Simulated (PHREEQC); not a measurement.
PHREEQC input (ion-association model, phreeqc.dat):

```
SOLUTION 1
  temp 25
  units mol/kgw
  pH 7 charge
  S(6) 0.061
  K 0.061
END
```

Output (species under 1e-12 mol/kgw left out):

```
Initial solution 1.

-----------------------------Solution composition------------------------------

	Elements           Molality       Moles

	K                 6.100e-02   6.100e-02
	S(6)              6.100e-02   6.100e-02

----------------------------Description of solution----------------------------

                                       pH  =   1.599      Charge balance
                                       pe  =   4.000
    Specific Conductance (µS/cm,  25°C)  = 16619
                        Density (g/cm³)  =   1.00301
                               Volume (L)  =   1.00528
                        Activity of water  =   0.997
                 Ionic strength (mol/kgw)  =   1.149e-01
                       Mass of water (kg)  =   1.000e+00
                 Total alkalinity (eq/kg)  =  -6.100e-02
                       Temperature (°C)  =  25.00
                  Electrical balance (eq)  =  -3.442e-15
 Percent error, 100*(Cat-|An|)/(Cat+|An|)  =  -0.00
                               Iterations  =   9
                                  Total H  = 1.110734e+02
                                  Total O  = 5.575022e+01

----------------------------Distribution of species----------------------------

                                               Log       Log       Log    mole V
   Species          Molality    Activity  Molality  Activity     Gamma  cm³/mol

   H+              3.068e-02   2.515e-02    -1.513    -1.599    -0.086      0.00
   H2O             5.551e+01   9.975e-01     1.744    -0.001     0.000     18.07
K             6.100e-02
   K+              5.727e-02   4.318e-02    -1.242    -1.365    -0.123      9.26
   KSO4-           3.730e-03   2.909e-03    -2.428    -2.536    -0.108     34.39
S(6)          6.100e-02
   HSO4-           3.032e-02   2.345e-02    -1.518    -1.630    -0.112     40.56
   SO4-2           2.695e-02   9.590e-03    -1.569    -2.018    -0.449     15.67
   KSO4-           3.730e-03   2.909e-03    -2.428    -2.536    -0.108     34.39

------------------------------Saturation indices-------------------------------

  Phase               SI** log IAP   log K(298 K,   1 atm)

  H2(g)           -11.25    -14.35   -3.10  H2
  H2O(g)           -1.50     -0.00    1.50  H2O
  O2(g)           -60.79    -63.68   -2.89  O2

**For a gas, SI = log10(fugacity). Fugacity = pressure * phi / 1 atm.
  For ideal gases, phi = 1.
```

No solid was allowed to form. Rows of some solids may be left out of the saturation table. The pe isn't typed and stays at its default of 4, so the indices of metals, sulfur and redox gases mean little.
